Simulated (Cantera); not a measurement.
A Cantera script and its output.

```python
import numpy as np
import cantera as ct

gas = ct.Solution("gri30.yaml")
gas.TPX = 1748, 2500000, {'C2H4': 1, 'O2': 1.76, 'N2': 6.88}
reactor = ct.IdealGasConstPressureReactor(gas, energy="on", clone=False)
net = ct.ReactorNet([reactor])
net.rtol, net.atol = 1e-08, 1e-16
show = ['C2H4', 'O2', 'CO2', 'H2O2', 'HCN', 'H2', 'C2H']
times = np.geomspace(2e-06, 4, 11)

steps = ct.SolutionArray(gas, extra=["t"])
rows = []
print(f"{'t/s':>10s}{'T/K':>9s}{'P/Pa':>11s}" + "".join(f"{s:>11s}" for s in show))
for t in times:
    while net.time < t:
        t_next = net.step()
        steps.append(gas.state, t=t_next)
    rows.append([np.interp(t, steps.t, y) for y in (steps.T, steps.P, *steps(*show).X.T)])
    print(f"{t:10.3e}{rows[-1][0]:9.1f}{rows[-1][1]:11.4g}" + "".join(f"{x:11.3e}" for x in rows[-1][2:]))
rate = np.gradient(steps.T, steps.t)
print("integrator steps:", len(steps.t))
if steps.T.max() > steps.T[0] + 200:
    print(f"time of steepest temperature rise: {steps.t[rate.argmax()]:.4e} s")
gas.TPX = 1748, 2500000, {'C2H4': 1, 'O2': 1.76, 'N2': 6.88}
gas.equilibrate("HP")
print(f"equilibrium (HP): T = {gas.T:.1f} K  " + "  ".join(f"{s} {gas[s].X[0]:.3e}" for s in show))
```

Result:

```
       t/s      T/K       P/Pa       C2H4         O2        CO2       H2O2        HCN         H2        C2H
 2.000e-06   3119.8    2.5e+06  4.191e-15  5.903e-04  2.810e-02  2.683e-07  1.100e-05  7.066e-02  8.080e-13
 8.534e-06   3144.6    2.5e+06  4.620e-16  4.085e-04  2.818e-02  2.166e-07  6.924e-07  7.131e-02  8.296e-14
 3.641e-05   3139.7    2.5e+06  4.901e-16  3.883e-04  2.794e-02  2.090e-07  1.104e-06  7.181e-02  8.449e-14
 1.554e-04   3138.4    2.5e+06  4.974e-16  3.833e-04  2.788e-02  2.071e-07  1.208e-06  7.194e-02  8.488e-14
 6.629e-04   3138.4    2.5e+06  4.974e-16  3.833e-04  2.788e-02  2.071e-07  1.209e-06  7.194e-02  8.488e-14
 2.828e-03   3138.4    2.5e+06  4.974e-16  3.833e-04  2.788e-02  2.071e-07  1.209e-06  7.194e-02  8.488e-14
 1.207e-02   3138.4    2.5e+06  4.974e-16  3.833e-04  2.788e-02  2.071e-07  1.209e-06  7.194e-02  8.488e-14
 5.149e-02   3138.4    2.5e+06  4.974e-16  3.833e-04  2.788e-02  2.071e-07  1.209e-06  7.194e-02  8.488e-14
 2.197e-01   3138.4    2.5e+06  4.974e-16  3.833e-04  2.788e-02  2.071e-07  1.209e-06  7.194e-02  8.488e-14
 9.375e-01   3138.4    2.5e+06  4.974e-16  3.833e-04  2.788e-02  2.071e-07  1.209e-06  7.194e-02  8.488e-14
 4.000e+00   3138.4    2.5e+06  4.974e-16  3.833e-04  2.788e-02  2.071e-07  1.209e-06  7.194e-02  8.488e-14
integrator steps: 1480
time of steepest temperature rise: 8.4728e-07 s
equilibrium (HP): T = 3138.4 K  C2H4 5.299e-16  O2 3.833e-04  CO2 2.788e-02  H2O2 2.071e-07  HCN 1.209e-06  H2 7.194e-02  C2H 9.027e-14
```

Model: GRI-Mech 3.0 (53 species, 325 reactions), integrated in Cantera. GRI-Mech 3.0 was tuned for natural gas; its chemistry of ethylene as a main component is partial and can be far from experiment. The pressure lies above the range GRI-Mech 3.0 was tuned for (to about 10 atm). Above 3000 K some thermodynamic fits are extrapolated.
